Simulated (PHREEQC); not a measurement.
Part of a PHREEQC output (ion-association model, phreeqc.dat) (species under 1e-09 mol/kgw left out):

```
Initial solution 1.

-----------------------------Solution composition------------------------------

	Elements           Molality       Moles

	Cu(2)             1.700e-03   1.700e-03
	K                 5.000e-03   5.000e-03
	S(6)              1.420e-02   1.420e-02

----------------------------Description of solution----------------------------

                                       pH  =   1.932      Charge balance
                                       pe  =   4.000
    Specific Conductance (µS/cm,  38°C)  = 7601
                        Density (g/cm³)  =   0.99423
                               Volume (L)  =   1.00750
                        Activity of water  =   0.999
                 Ionic strength (mol/kgw)  =   2.872e-02
                       Mass of water (kg)  =   1.000e+00
                 Total alkalinity (eq/kg)  =  -2.000e-02
                       Temperature (°C)  =  38.00
                  Electrical balance (eq)  =  -4.073e-15
 Percent error, 100*(Cat-|An|)/(Cat+|An|)  =  -0.00
                               Iterations  =   9
                                  Total H  = 1.110324e+02
                                  Total O  = 5.556302e+01

----------------------------Distribution of species----------------------------

                                               Log       Log       Log    mole V
   Species          Molality    Activity  Molality  Activity     Gamma  cm³/mol

   H+              1.340e-02   1.170e-02    -1.873    -1.932    -0.059      0.00
   H2O             5.551e+01   9.994e-01     1.744    -0.000     0.000     18.14
Cu(2)         1.700e-03
   Cu+2            1.181e-03   6.419e-04    -2.928    -3.193    -0.265    -26.39
   CuSO4           5.187e-04   5.222e-04    -3.285    -3.282     0.003     14.45
K             5.000e-03
   K+              4.847e-03   4.092e-03    -2.315    -2.388    -0.074      9.48
   KSO4-           1.528e-04   1.306e-04    -3.816    -3.884    -0.068     34.46
S(6)          1.420e-02
   SO4-2           6.928e-03   3.656e-03    -2.159    -2.437    -0.278     16.26
   HSO4-           6.600e-03   5.603e-03    -2.180    -2.252    -0.071     41.08
   CuSO4           5.187e-04   5.222e-04    -3.285    -3.282     0.003     14.45
   KSO4-           1.528e-04   1.306e-04    -3.816    -3.884    -0.068     34.46

------------------------------Saturation indices-------------------------------

  Phase               SI** log IAP   log K(311 K,   1 atm)

  H2(g)           -11.94    -15.07   -3.13  H2
  H2O(g)           -1.18     -0.00    1.18  H2O
  O2(g)           -55.25    -58.23   -2.97  O2

**For a gas, SI = log10(fugacity). Fugacity = pressure * phi / 1 atm.
  For ideal gases, phi = 1.
```

### Question
What share of the S does its main species hold, and what mean charge does dissolved S carry?

### Answer
SO4-2 holds 49 % of the S; over all its species the charge per S is -1.45.

No solid was allowed to form. Complexes and solids missing from the database can't appear. At this temperature some constants are extrapolated from 25 °C, and those without enthalpy data are left unchanged. Rows of some solids may be left out of the saturation table. The pe isn't typed and stays at its default of 4, so the indices of metals, sulfur and redox gases mean little. Solids whose constants lack an enthalpy keep their 25 °C log K in the table.
